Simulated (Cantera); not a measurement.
Input: 1 mol C₂H₅OH, 0.034 mol H₂O, 0.23 mol N₂, at 1152 °C and 79000 Pa.

Equilibrium computed with Cantera from the NASA thermochemical tables; the gas is ideal and each condensed phase is pure. Candidate condensed phases: C, C₆H₆, C₇H₈, C₈H₁₈, H₂O; 136 gas species. Rates play no part.

Base state: H₂ 0.704, CO 0.241, N₂ 0.0536, CH₄ 0.00147, H₂O 0.000406, HCN 0.000118, CO₂ 6.10e-5 (mole fractions); condensed: C(graphite).

Q: What changes in the equilibrium state with this change: temperature from 1152 °C to 1927 °C?

A: 
| species | before | after |
|---|---|---|
| H₂ | 0.704 | 0.696 |
| CO | 0.241 | 0.240 |
| N₂ | 0.0536 | 0.0503 |
| HCN | 0.000118 | 0.00564 |
| H | 6.44e-6 | 0.00529 |
| C₂H₂ (acetylene) | 2.48e-6 | 0.00178 |
| HNC | 1.54e-6 | 0.000446 |
| CO₂ | 6.10e-5 | 4.91e-7 |
| CH₃ | 2.71e-7 | 1.47e-5 |
| H₂O | 0.000406 | 7.53e-6 |
| C(graphite), mol | 0.961 | 0.924 |
